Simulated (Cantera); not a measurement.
Source: NASA polynomial tables (part measured, part estimated), evaluated in Cantera. Values are per mole of reaction as written; species without (g) are pure solids or liquids, kept so even where they would boil at 1 bar. TiO: taken at fixed stoichiometry.

**Question.** Between 300 and 2550 K, where is each reaction favourable under standard conditions?
- 9 TiO + 2 O₃(g) ⇌ 3 Ti₃O₅
- O₂(g) + 6 Ti₂O₃ ⇌ 4 Ti₃O₅

**Answer.** 
- 9 TiO + 2 O₃(g) ⇌ 3 Ti₃O₅: ΔG° is -2656 kJ at 300 K and -1958 kJ at 2550 K; it stays negative (K > 1). ΔH° is -2635 kJ and ΔS° -266 J/K at 2550 K.
- O₂(g) + 6 Ti₂O₃ ⇌ 4 Ti₃O₅: ΔG° is -666 kJ at 300 K and -434 kJ at 2550 K; it stays negative (K > 1). ΔH° is -608 kJ and ΔS° -68 J/K at 2550 K.
